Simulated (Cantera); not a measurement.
A closed system holds: 1 mol CHF3, 0.65 mol HCl, 0.16 mol H2, at 0.0270 Torr.

Cantera equilibrium calculation (NASA polynomials, part measured and part estimated; ideal gas, pure solids and liquids). Candidate condensed phases: C, C6H6, C7H8, C8H18; 118 gas species. Gases not in the tables: C2F6 and larger saturated fluorocarbons. Kinetics and transport are ignored. All values below are at 1050 K.

Base state: HF 0.663, CF4 0.132, HCl 0.121, Cl2 0.0532, Cl 0.0304, CClF3 0.000674 (mole fractions); condensed: C(graphite).

Question: What changes in the equilibrium state with this change: CHF3 replaced by CF4?

Answer: 
```json
[
 {"species": "HF", "before": "0.663", "after": "0.397"},
 {"species": "CF4", "before": "0.132", "after": "0.386"},
 {"species": "Cl2", "before": "0.0532", "after": "0.0986"},
 {"species": "HCl", "before": "0.121", "after": "0.0754"},
 {"species": "Cl", "before": "0.0304", "after": "0.0415"},
 {"species": "CCl2F2", "before": "4.14e-6", "after": "1.31e-5"},
 {"species": "CClF3", "before": "0.000674", "after": "0.00205"},
 {"species": "C(graphite), mol", "before": "0.666", "after": "0.203"}
]
```
